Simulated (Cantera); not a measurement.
A freely propagating, adiabatic, planar premixed flame of 7.25 % C2H6, 19.5 % O2, 73.2 % N2, unburnt at 550 K and 500000 Pa; multicomponent transport, grid criteria slope 0.08 and curve 0.16, no radiation.

Model: GRI-Mech 3.0 (53 species, 325 reactions), integrated in Cantera. Burning velocities carry a grid error of a few per cent, more on coarse grids.

Task: Predict: laminar burning velocity; thermal thickness; peak x(CH2); peak x(C2H4); peak x(HO2); peak x(H2O2).

Result: 
```
Item                          Value
------------------------  ---------
laminar burning velocity  68.3 cm/s
thermal thickness         0.0897 mm
peak x(CH2)                 8.31e-5
peak x(C2H4)                0.00952
peak x(HO2)                0.000538
peak x(H2O2)               0.000255
```
